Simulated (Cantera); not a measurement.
An isothermal, constant-pressure homogeneous reactor starts with 0.336 % C₂H₄, 0.889 % O₂, 98.8 % N₂, equivalence ratio 1.1, at 1525 K and 10.0 bar.

Model: GRI-Mech 3.0 (53 species, 325 reactions), integrated in Cantera. GRI-Mech 3.0 was tuned for natural gas; its chemistry of ethylene as a main component is partial and can be far from experiment.

x: mole fraction; the columns are a selection and need not sum to one.

```
t (s)      x C₂H₄      x O₂     x CH₃      x NO       x O   x C₂H₆     x CH₄
--------  -------  --------  --------  --------  --------  -------  --------
5.00e-6   0.00336   0.00889         …    <1e-12   2.25e-9   <1e-12  6.89e-11
1.95e-5   0.00333   0.00887         …  2.22e-12   1.21e-6  1.59e-8   1.74e-7
7.58e-5   6.80e-5   0.00341         …   1.45e-6   3.87e-5  1.18e-6  0.000200
0.000295   <1e-12  0.000512  3.15e-12   7.08e-6   5.39e-5   <1e-12  3.53e-11
0.00115    <1e-12   1.72e-5    <1e-12   7.70e-6   1.50e-6   <1e-12    <1e-12
0.00447    <1e-12   5.68e-7    <1e-12   7.51e-6   2.34e-8   <1e-12    <1e-12
0.0174     <1e-12   4.67e-8    <1e-12   7.26e-6  8.68e-10   <1e-12    <1e-12
0.0678     <1e-12   4.82e-9    <1e-12   7.01e-6  6.70e-11   <1e-12    <1e-12
0.264      <1e-12  2.24e-10    <1e-12   6.62e-6  2.30e-11   <1e-12    <1e-12
1.03       <1e-12  7.41e-11    <1e-12   5.57e-6  1.95e-11   <1e-12    <1e-12
4.00       <1e-12  5.82e-11    <1e-12   3.54e-6  1.53e-11   <1e-12    <1e-12
```

Task: Complete the blanks.

Result: 
- 5.00e-6, x CH₃: 7.65e-9
- 1.95e-5, x CH₃: 5.55e-6
- 7.58e-5, x CH₃: 2.35e-5
